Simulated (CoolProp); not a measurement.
A simple Rankine cycle with diethyl ether: condensing at 306.15 K, boiler at 2.95 MPa, turbine inlet 455.1 K, turbine efficiency 0.75, pump efficiency 0.7, no recuperator. Each further row changes one setting.

Values from CoolProp's reference Helmholtz-energy equation of state, Thol 2014.

```tsv
case	thermal efficiency (%)	net work (kJ/kg)	heat in (kJ/kg)	turbine exit temperature (K)	volume ratio over the turbine
as stated	16.2	88.6	547	361.2	45.6
turbine inlet 475.1 K	16.3	100	615	390.9	37.9
condensing temperature 298.15 K	17.1	96.9	566	356.2	60.8
boiler pressure 2.06 MPa	15.3	90.8	594	384.8	24.2
turbine efficiency 0.65	13.9	76.0	547	367.9	46.5
```
